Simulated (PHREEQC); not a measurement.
0.076 g of hydrous ferric oxide (600 m²/g; 0.2 weak and 0.005 strong sites per Fe, Dzombak-Morel constants, diffuse double layer) in 1 kg of water with 0.05 mol/kgw of an inert sodium salt and 2.1e-07 mol/kgw CaCl2, 9.3e-05 mol/kgw CdCl2 and 1.6e-05 mol/kgw CuCl2, at 25 °C; the pH is set by adding NaOH or the inert anion's acid. O2 is buffered at 0.21 atm. The system is closed to CO2. Precipitation was switched off in this run.

Model: ion-association model, wateq4f.dat, run in PHREEQC.

### Question
Predict Cu sorbed (%) at pH = 4, 4.38, 10.

### Answer
```json
[
 {"pH": "4", "Cu sorbed (%)": "0.8"},
 {"pH": "4.38", "Cu sorbed (%)": "3.4"},
 {"pH": "10", "Cu sorbed (%)": "5.9"}
]
```

Along this series the solution becomes supersaturated in solids that the run did not let form, among them Cu(OH)2, Cd(OH)2. The database's constant for dissolved Cu(OH)2 is higher than later reviews accept.
